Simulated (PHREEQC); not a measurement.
1 kg of water holding 0.006 mol MgCl2 and 0.13 mol H3BO3 is evaporated at 25 °C; the solids stay in contact with the brine. CO2 from the air is kept out. Only these solids could form: Bischofite, Brucite, Boric_acid,s, MgCl2_4H2O.

The series has 28 steps of water left (kg), from 1 to 0.005012.

Equilibrium calculation in PHREEQC: Pitzer model, pitzer.dat.

### Question
Which solids form, in which order, and at which step of the series does each first stand?

### Answer
Boric_acid,s from water left = 0.1407 kg (pH 3.61).
